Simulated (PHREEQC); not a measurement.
PHREEQC input (ion-association model, phreeqc.dat):

```
SOLUTION 1
  temp 25
  units mmol/kgw
  pH 7 charge
  S(6) 43.64
  Fe(2) 2.1
  Fe(3) 0.36
END
```

Output (species under 1e-12 mol/kgw left out):

```
Initial solution 1.

-----------------------------Solution composition------------------------------

	Elements           Molality       Moles

	Fe(2)             2.100e-03   2.100e-03
	Fe(3)             3.600e-04   3.600e-04
	S(6)              4.364e-02   4.364e-02

----------------------------Description of solution----------------------------

                                       pH  =   1.356      Charge balance
                                       pe  =   4.000
    Specific Conductance (µS/cm,  25°C)  = 18529
                        Density (g/cm³)  =   1.00007
                               Volume (L)  =   1.00434
                        Activity of water  =   0.998
                 Ionic strength (mol/kgw)  =   7.030e-02
                       Mass of water (kg)  =   1.000e+00
                 Total alkalinity (eq/kg)  =  -8.272e-02
                       Temperature (°C)  =  25.00
                  Electrical balance (eq)  =   1.515e-12
 Percent error, 100*(Cat-|An|)/(Cat+|An|)  =   0.00
                               Iterations  =  13
                                  Total H  = 1.110944e+02
                                  Total O  = 5.568078e+01

---------------------------------Redox couples---------------------------------

	Redox couple             pe  Eh (volts)

	Fe(2)/Fe(3)         10.7817      0.6378

----------------------------Distribution of species----------------------------

                                               Log       Log       Log    mole V
   Species          Molality    Activity  Molality  Activity     Gamma  cm³/mol

   H+              5.241e-02   4.401e-02    -1.281    -1.356    -0.076      0.00
   H2O             5.551e+01   9.983e-01     1.744    -0.001     0.000     18.07
Fe(2)         2.100e-03
   Fe+2            1.329e-03   5.866e-04    -2.876    -3.232    -0.355    -21.55
   FeSO4           5.639e-04   5.731e-04    -3.249    -3.242     0.007     18.97
   FeHSO4+         2.069e-04   1.658e-04    -3.684    -3.780    -0.096     (0)
   FeOH+           5.227e-12   4.208e-12   -11.282   -11.376    -0.094     (0)
Fe(3)         3.600e-04
   FeSO4+          2.536e-04   2.041e-04    -3.596    -3.690    -0.094     (0)
   FeHSO4+2        5.832e-05   2.406e-05    -4.234    -4.619    -0.385     (0)
   Fe(SO4)2-       3.061e-05   2.453e-05    -4.514    -4.610    -0.096     (0)
   Fe+3            1.631e-05   3.389e-06    -4.788    -5.470    -0.682     (0)
   FeOH+2          1.182e-06   4.963e-07    -5.927    -6.304    -0.377     (0)
   Fe(OH)2+        4.607e-09   3.728e-09    -8.337    -8.429    -0.092     (0)
   Fe2(OH)2+4      2.289e-10   6.631e-12    -9.640   -11.178    -1.538     (0)
S(6)          4.364e-02
   HSO4-           2.933e-02   2.351e-02    -1.533    -1.629    -0.096     40.49
   SO4-2           1.317e-02   5.493e-03    -1.881    -2.260    -0.380     15.39
   FeSO4           5.639e-04   5.731e-04    -3.249    -3.242     0.007     18.97
   FeSO4+          2.536e-04   2.041e-04    -3.596    -3.690    -0.094     (0)
   FeHSO4+         2.069e-04   1.658e-04    -3.684    -3.780    -0.096     (0)
   FeHSO4+2        5.832e-05   2.406e-05    -4.234    -4.619    -0.385     (0)
   Fe(SO4)2-       3.061e-05   2.453e-05    -4.514    -4.610    -0.096     (0)

------------------------------Saturation indices-------------------------------

  Phase               SI** log IAP   log K(298 K,   1 atm)

  Fe(OH)3(a)       -6.29     -1.40    4.89  Fe(OH)3
  Goethite         -0.40     -1.40   -1.00  FeOOH
  H2(g)           -10.76    -13.86   -3.10  H2
  H2O(g)           -1.50     -0.00    1.50  H2O
  Hematite          1.20     -2.80   -4.01  Fe2O3
  Melanterite      -3.29     -5.50   -2.21  FeSO4:7H2O
  O2(g)           -61.76    -64.66   -2.89  O2

**For a gas, SI = log10(fugacity). Fugacity = pressure * phi / 1 atm.
  For ideal gases, phi = 1.
```

Precipitation was switched off in this run. The solution is supersaturated, for example in Hematite (slow to form), so a real one may precipitate; this is no full list. Rows of some solids may be left out of the saturation table. The pe isn't typed and stays at its default of 4, so the indices of metals, sulfur and redox gases mean little.
